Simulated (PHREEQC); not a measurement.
PHREEQC input (ion-association model, wateq4f.dat):

```
SOLUTION_SPECIES
  PO4-3 + 3H+ = H3PO4  # constants of phreeqc.dat
    -log_k 21.721
    -delta_h -10.1 kJ
SOLUTION 1
  temp 88
  units mol/kgw
  pH 7 charge
  K 0.0782
  B 0.0009
  P 0.0054
END
```

Output:

```
Initial solution 1.

-----------------------------Solution composition------------------------------

	Elements           Molality       Moles

	B                 9.000e-04   9.000e-04
	K                 7.820e-02   7.820e-02
	P                 5.400e-03   5.400e-03

----------------------------Description of solution----------------------------

                                       pH  =  11.148      Charge balance
                                       pe  =   4.000
                        Activity of water  =   0.997
                 Ionic strength (mol/kgw)  =   8.748e-02
                       Mass of water (kg)  =   1.000e+00
                 Total alkalinity (eq/kg)  =   7.280e-02
                       Temperature (°C)  =  88.00
                  Electrical balance (eq)  =   5.940e-11
 Percent error, 100*(Cat-|An|)/(Cat+|An|)  =   0.00
                               Iterations  =  10
                                  Total H  = 1.110819e+02
                                  Total O  = 5.559492e+01

----------------------------Distribution of species----------------------------

                                               Log       Log       Log    mole V
   Species          Molality    Activity  Molality  Activity     Gamma  cm³/mol

   OH-             6.440e-02   4.803e-02    -1.191    -1.319    -0.127     (0)
   H+              8.761e-12   7.114e-12   -11.057   -11.148    -0.090      0.00
   H2O             5.551e+01   9.975e-01     1.744    -0.001     0.000     18.64
B             9.000e-04
   H2BO3-          8.969e-04   6.533e-04    -3.047    -3.185    -0.138     (0)
   H3BO3           3.064e-06   3.126e-06    -5.514    -5.505     0.009     (0)
H(0)          4.184e-34
   H2              2.092e-34   2.134e-34   -33.679   -33.671     0.009     (0)
K             7.820e-02
   K+              7.804e-02   5.837e-02    -1.108    -1.234    -0.126     (0)
   KHPO4-          1.606e-04   1.242e-04    -3.794    -3.906    -0.112     (0)
O(0)          1.088e-08
   O2              5.438e-09   5.548e-09    -8.265    -8.256     0.009     (0)
P             5.400e-03
   HPO4-2          3.136e-03   1.091e-03    -2.504    -2.962    -0.458     (0)
   PO4-3           2.103e-03   1.955e-04    -2.677    -3.709    -1.032     (0)
   KHPO4-          1.606e-04   1.242e-04    -3.794    -3.906    -0.112     (0)
   H2PO4-          1.208e-07   9.342e-08    -6.918    -7.030    -0.112     (0)
   H3PO4           1.783e-16   1.819e-16   -15.749   -15.740     0.009     (0)

------------------------------Saturation indices-------------------------------

  Phase               SI** log IAP   log K(361 K,   1 atm)

  H2(g)           -30.30    -33.67   -3.37  H2
  H2O(g)           -0.17     -0.00    0.16  H2O
  O2(g)            -5.14     -8.26   -3.11  O2

**For a gas, SI = log10(fugacity). Fugacity = pressure * phi / 1 atm.
  For ideal gases, phi = 1.
```

This is a speciation only: nothing precipitates in the calculation. Complexes and solids missing from the database can't appear. H3PO4, which wateq4f.dat lacks, is added to it with the constant of phreeqc.dat. Away from 25 °C the constants follow the database's enthalpies or fits; those with neither stay at their 25 °C values. Rows of some solids may be left out of the saturation table. The pe isn't typed and stays at its default of 4, so the indices of metals, sulfur and redox gases mean little. Solids whose constants lack an enthalpy keep their 25 °C log K in the table.
